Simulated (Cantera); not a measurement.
A closed system holds: 1 mol SiC, 9 mol H2.

Cantera equilibrium calculation (NASA polynomials, part measured and part estimated; ideal gas, pure solids and liquids). Candidate condensed phases: C, C6H6, C7H8, C8H18, Si, SiC; 87 gas species. Mutual solubility and eutectic melting of coexisting phases are not modelled. Equilibrium is a limit: real reactors are often held back by kinetics, nucleation or transport.

Stable condensed phases, one row left out:

```
T in K \ P in Pa
               1     5.6      32     180    1000    5600   32000  180000 1000000
   2750        A       A       A       A       A       A       B       B       C
   2675        A       A       A       D       D       D       B       B       C
   2600        A       A       A       D       D       E       B       B       C
   2525        A       A       D       D       D       E       B       B       B
   2450        A       D       D       D       D       B       B       B       B
   2375        D       D       D       D       E       B       B       B       B
   2300        D       D       D       D       E       B       B       B       B
   2225        D       D       D       E       B       B       B       B       B
   2150        D       D       E       E       B       B       B       B       B
   2000        D       E       E       B       B       B       B       B       C
   1925        E       E       E       B       B       B       B       B       C
```

A: gas only; B: SiC; C: Si + SiC; D: C; E: C + SiC.

**Question.** Give the row for 2075 K.

**Answer.** 1: C; 5.6: C; 32: C + SiC; 180: C + SiC; 1000: SiC; 5600: SiC; 32000: SiC; 180000: SiC; 1000000: Si + SiC.
